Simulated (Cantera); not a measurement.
Source: NASA polynomial tables (part measured, part estimated), evaluated in Cantera. Values are per mole of reaction as written; species without (g) are pure solids or liquids, kept so even where they would boil at 1 bar. NbO: taken at fixed stoichiometry.

6 H(g) + Nb + N2O(g) ⇌ NbO + 2 NH3(g)

```csv
T (K),ΔH° (kJ),ΔS° (J/K),ΔG° (kJ),log10 K,condensed phases
300,-1901.3,-513.7,-1747.2,304.20,"Nb(s), NbO(s)"
2073,…,…,…,…,"Nb(s), NbO(s)"
2123,-1971.9,-610.2,-676.4,16.64,"Nb(s), NbO(s)"
2173,…,…,…,…,"Nb(s), NbO(s)"
2223,-1887.7,-572.1,-615.8,14.47,"Nb(s), NbO(l)"
2273,-1888.2,-572.4,-587.2,13.49,"Nb(s), NbO(l)"
```

Problem. What belongs in the gaps?

Solution. 
- 2073, ΔH° (kJ): -1971.2
- 2073, ΔS° (J/K): -609.9
- 2073, ΔG° (kJ): -706.9
- 2073, log10 K: 17.81
- 2173, ΔH° (kJ): -1972.5
- 2173, ΔS° (J/K): -610.5
- 2173, ΔG° (kJ): -645.9
- 2173, log10 K: 15.52
